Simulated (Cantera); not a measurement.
Standard-state values (1 bar) from the NASA 1993 polynomials, evaluated with Cantera. Values are per mole of reaction as written; species without (g) are pure solids or liquids, kept so even where they would boil at 1 bar.

Ni3S4 → 2 S + Ni3S2

```
T (K)  ΔH° (kJ)  ΔS° (J/K)  ΔG° (kJ)  log10 K          condensed phases
-----  --------  ---------  --------  -------  ------------------------
300         [?]        [?]       [?]      [?]  Ni3S4(s), S(s), Ni3S2(s)
448         [?]        [?]       [?]      [?]  Ni3S4(s), S(l), Ni3S2(s)
473        90.7       26.3      78.3    -8.64  Ni3S4(s), S(l), Ni3S2(s)
498        91.3       27.4      77.6    -8.14  Ni3S4(s), S(l), Ni3S2(s)
523        91.8       28.4      76.9    -7.68  Ni3S4(s), S(l), Ni3S2(s)
548         [?]        [?]       [?]      [?]  Ni3S4(s), S(l), Ni3S2(s)
573        92.5       29.7      75.4    -6.88  Ni3S4(s), S(l), Ni3S2(s)
598        92.6       30.0      74.7    -6.52  Ni3S4(s), S(l), Ni3S2(s)
```

Question: Fill in the missing entries.

Answer: 
- 300, ΔH° (kJ): 84.8
- 300, ΔS° (J/K): 11.5
- 300, ΔG° (kJ): 81.3
- 300, log10 K: -14.16
- 448, ΔH° (kJ): 90.1
- 448, ΔS° (J/K): 24.9
- 448, ΔG° (kJ): 78.9
- 448, log10 K: -9.20
- 548, ΔH° (kJ): 92.2
- 548, ΔS° (J/K): 29.2
- 548, ΔG° (kJ): 76.2
- 548, log10 K: -7.26
